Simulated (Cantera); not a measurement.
An isothermal, constant-pressure homogeneous reactor starts with 67.1 % CH4, 25.5 % CO2, 7.38 % N2, at 1875 K and 18.8 atm.

Detailed kinetics in Cantera: GRI-Mech 3.0 (53 species, 325 reactions). GRI-Mech 3.0 stops at C3 and has no aromatics, soot or wall deposition, so with more carbon than oxygen in the feed, carbon stays in small species such as C2H2 where larger ones or solid carbon would form. The pressure lies above the range GRI-Mech 3.0 was tuned for (to about 10 atm).

Predict: x(CH4) at 50.0 s; x(CO2) at 50.0 s; x(C2H2) at 50.0 s; x(C2H) at 50.0 s; x(CH2O) at 50.0 s.


```json
{
 "x(CH4) at 50.0 s": "0.0658 (gas-phase equilibrium 0.0617)",
 "x(CO2) at 50.0 s": "3.49e-6 (gas-phase equilibrium 3.80e-6)",
 "x(C2H2) at 50.0 s": "0.0727 (gas-phase equilibrium 0.0624)",
 "x(C2H) at 50.0 s": "1.80e-7 (gas-phase equilibrium 1.54e-7)",
 "x(CH2O) at 50.0 s": "1.17e-6 (gas-phase equilibrium 1.17e-6)"
}
```
